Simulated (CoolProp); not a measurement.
A simple Rankine cycle with isopentane: condensing at 326.15 K, boiler at 1.22 MPa, turbine inlet 439.1 K, turbine efficiency 0.9, pump efficiency 0.8, no recuperator. Each further row changes one setting.

Computed with CoolProp (reference Helmholtz-energy equation of state, Lemmon 2006). It is a short technical equation, of lower accuracy than the large ones.

| case | thermal efficiency (%) | net work (kJ/kg) | heat in (kJ/kg) | turbine exit temperature (K) | volume ratio over the turbine |
|---|---|---|---|---|---|
| as stated | 12.1 | 64.6 | 532 | 398.6 | 5.69 |
| turbine inlet 459.1 K | 11.8 | 68.9 | 583 | 419.5 | 5.59 |
| condensing temperature 318.15 K | 13.4 | 73.8 | 552 | 393.6 | 7.18 |
| boiler pressure 0.854 MPa | 9.8 | 53.3 | 543 | 408.6 | 3.84 |
| turbine efficiency 0.8 | 10.7 | 57.2 | 532 | 402.0 | 5.75 |
